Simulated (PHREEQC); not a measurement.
Part of a PHREEQC output (ion-association model, wateq4f.dat) (species under 1e-09 mol/kgw left out):

```
Initial solution 1.

-----------------------------Solution composition------------------------------

	Elements           Molality       Moles

	B                 1.300e-02   1.300e-02
	Cl                5.600e-04   5.600e-04
	K                 5.600e-04   5.600e-04
	Na                8.100e-04   8.100e-04

----------------------------Description of solution----------------------------

                                       pH  =   8.043      Charge balance
                                       pe  =   4.000
                        Activity of water  =   1.000
                 Ionic strength (mol/kgw)  =   1.370e-03
                       Mass of water (kg)  =   1.000e+00
                 Total alkalinity (eq/kg)  =   8.100e-04
                       Temperature (°C)  =  25.00
                  Electrical balance (eq)  =  -4.469e-17
 Percent error, 100*(Cat-|An|)/(Cat+|An|)  =  -0.00
                               Iterations  =   9
                                  Total H  = 1.110506e+02
                                  Total O  = 5.554522e+01

----------------------------Distribution of species----------------------------

                                               Log       Log       Log    mole V
   Species          Molality    Activity  Molality  Activity     Gamma  cm³/mol

   OH-             1.153e-06   1.106e-06    -5.938    -5.956    -0.018     (0)
   H+              9.411e-09   9.050e-09    -8.026    -8.043    -0.017      0.00
   H2O             5.551e+01   9.997e-01     1.744    -0.000     0.000     18.07
B             1.300e-02
   H3BO3           1.219e-02   1.219e-02    -1.914    -1.914     0.000     (0)
   H2BO3-          8.089e-04   7.754e-04    -3.092    -3.110    -0.018     (0)
Cl            5.600e-04
   Cl-             5.600e-04   5.372e-04    -3.252    -3.270    -0.018     (0)
K             5.600e-04
   K+              5.600e-04   5.372e-04    -3.252    -3.270    -0.018     (0)
Na            8.100e-04
   Na+             8.100e-04   7.773e-04    -3.092    -3.109    -0.018     (0)

------------------------------Saturation indices-------------------------------

  Phase               SI** log IAP   log K(298 K,   1 atm)

  H2(g)           -24.09    -27.24   -3.15  H2
  H2O(g)           -1.51     -0.00    1.51  H2O
  Halite           -7.96     -6.38    1.58  NaCl
  O2(g)           -35.01    -37.91   -2.89  O2

**For a gas, SI = log10(fugacity). Fugacity = pressure * phi / 1 atm.
  For ideal gases, phi = 1.
```

Q: What share of the B does its main species hold, and what mean charge does dissolved B carry?

A: H3BO3 holds 94 % of the B; over all its species the charge per B is -0.06.

Precipitation was switched off in this run. Rows of some solids may be left out of the saturation table. The pe isn't typed and stays at its default of 4, so the indices of metals, sulfur and redox gases mean little.
